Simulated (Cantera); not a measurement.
Feed: 1 mol Si₂H₆, 0.22 mol O₂.

Cantera equilibrium calculation (NASA polynomials, part measured and part estimated; ideal gas, pure solids and liquids). Candidate condensed phases: H₂O, Si, SiO₂; 18 gas species. The feed counts by its element totals alone. Each liquid is taken as pure. Mutual solubility and eutectic melting of coexisting phases are not modelled. The tables hold silica as quartz up to 1696 K and as liquid above; real silica turns to tridymite and cristobalite and melts near 1996 K. The numbers say what is thermodynamically allowed, not how fast it happens.

### Question
What condenses at these points (T in K, P in Pa): (1100, 85); (1800, 5); (2000, 5900); (2100, 21); (1900, 100000)?

### Answer
| T (K) | P in Pa | condensed phases | Si condensed (%) |
|---|---|---|---|
| 1100 | 85 | Si + SiO₂ | 100.0 |
| 1800 | 5 | Si | 65.8 |
| 2000 | 5900 | Si | 77.8 |
| 2100 | 21 | gas only | 0.0 |
| 1900 | 100000 | Si + SiO₂ | 78.8 |
